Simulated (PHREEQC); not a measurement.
# Spent oxide etchant

A solution holds 0.036 mol/kgw NH4HF2, 0.044 mol/kgw (NH4)2SiF6, 0.013 mol/kgw H3PO4 and 0.072 mol/kgw (CH3)4NCl, at 91 °C. It is in equilibrium with CO2 at log p = -1 (atm). Otherwise closed; pH follows from the charge balance.

Computed with PHREEQC (ion-association model, wateq4f.dat).

No solid was allowed to form.

Predict the pH.

pH 3.24.

In which forms is F present?

SiF6-2 79 %, HF 13 %, F- 6.3 %, HF2- 2.3 % of the F.

Complexes and solids missing from the database can't appear. (CH3)4N+ isn't in the database: it is added as a free cation with an ion size of 4 Å. H3PO4, which wateq4f.dat lacks, is added to it with the constant of phreeqc.dat. Away from 25 °C the constants follow the database's enthalpies or fits; those with neither stay at their 25 °C values. SiF6-2 is the database's only silicon fluoride.
